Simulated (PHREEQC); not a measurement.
**Polishing slurry liquid**

Make-up at 25 °C: 0.0014 mol K2CO3 and 0.011 mol KH2PO4 per kg of water. Closed to the air; pH follows from the charge balance.

Model: ion-association model, phreeqc.dat, run in PHREEQC.

Each row changes one thing in this solution. Precipitation was switched off in this run.

```
case                             pH  ionic strength (mol/kgw)  HCO3- (mol/kgw)  CO2 (mol/kgw)  CO3-2 (mol/kgw)
----------------------------  -----  ------------------------  ---------------  -------------  ---------------
as made                        6.39                    0.0158         0.000776       0.000624          1.29e-7
KH2PO4 left out               10.60                   0.00377         0.000429        2.28e-8              ___
0.0015 mol/kgw HNO3 added      5.97                    0.0146         0.000447            ___          2.78e-8
temperature from 25 to 40 °C   6.35                    0.0158         0.000787            ___          1.54e-7
diluted 10-fold with water     6.49                   0.00158          8.25e-5        5.75e-5          1.36e-8
0.00012 mol/kgw HCl added      6.37                    0.0157         0.000755       0.000645          1.18e-7
```

Task: Fill in the missing entries.

Result: 
- KH2PO4 left out, CO3-2 (mol/kgw): 0.000971
- 0.0015 mol/kgw HNO3 added, CO2 (mol/kgw): 0.000953
- temperature from 25 to 40 °C, CO2 (mol/kgw): 0.000612

Away from 25 °C the constants follow the database's enthalpies or fits; those with neither stay at their 25 °C values.
